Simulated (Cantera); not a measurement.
# Premixed flame

A freely propagating, adiabatic, planar premixed flame of 7.75 % C₂H₄, 19.4 % O₂, 72.9 % N₂, equivalence ratio 1.2, unburnt at 575 K and 0.920 bar; unity-Lewis-number transport, grid criteria slope 0.08 and curve 0.16, no radiation.

Model: GRI-Mech 3.0 (53 species, 325 reactions), integrated in Cantera. GRI-Mech 3.0 was tuned for natural gas; its chemistry of ethylene as a main component is partial and can be far from experiment. Unity Lewis numbers drop preferential diffusion, which matters most where H2 and H carry the flame. Burning velocities carry a grid error of a few per cent, more on coarse grids.

| z (mm) | T (K) | u (m/s) | x C₂H₄ | x O₂ | x C₂H | x CH₃ | x CO | x H₂O₂ |
|---|---|---|---|---|---|---|---|---|
| -0.796 | 575 | 1.79 | 0.0775 | 0.194 | <1e-8 | <1e-8 | 2.89e-6 | 3.41e-8 |
| -0.531 | 576 | 1.80 | 0.0775 | 0.194 | <1e-8 | 3.13e-8 | 5.12e-5 | 6.02e-7 |
| -0.398 | 579 | 1.81 | 0.0773 | 0.193 | <1e-8 | 1.65e-7 | 0.000285 | 3.30e-6 |
| -0.265 | 610 | 1.91 | 0.0755 | 0.190 | <1e-8 | 1.32e-6 | 0.00246 | 2.52e-5 |
| -0.133 | 970 | 3.09 | 0.0541 | 0.152 | <1e-8 | 0.000191 | 0.0284 | 0.000128 |
| -0.0664 | 1428 | 4.67 | 0.0255 | 0.101 | 7.14e-7 | 0.000956 | 0.0637 | 5.02e-5 |
| 0 | 1824 | 6.11 | 0.00499 | 0.0543 | 9.74e-6 | 0.000869 | 0.0919 | 1.04e-6 |
| 0.0664 | 2014 | 6.80 | 0.000334 | 0.0294 | 8.01e-6 | 0.000207 | 0.0980 | 2.45e-7 |
| 0.133 | 2067 | 6.98 | 1.06e-5 | 0.0201 | 1.01e-6 | 1.98e-5 | 0.0922 | 1.73e-7 |
| 0.265 | 2106 | 7.10 | <1e-8 | 0.0153 | <1e-8 | 1.13e-7 | 0.0828 | 1.53e-7 |
| 0.531 | 2155 | 7.24 | <1e-8 | 0.0130 | <1e-8 | <1e-8 | 0.0777 | 1.29e-7 |
| 1.06 | 2221 | 7.42 | <1e-8 | 0.0112 | <1e-8 | <1e-8 | 0.0758 | 1.04e-7 |
| 2.12 | 2303 | 7.65 | <1e-8 | 0.00899 | <1e-8 | <1e-8 | 0.0736 | 8.12e-8 |
x: mole fraction of selected species; z is measured from the peak of heat release.

The laminar burning velocity comes out as 179 cm/s and the thermal thickness is 0.265 mm. The peak x(C₂H) is 1.22e-5. The peak x(CH₃) is 0.00110, the peak x(CO) comes out as 0.0983 and the peak x(H₂O₂) is 0.000129.
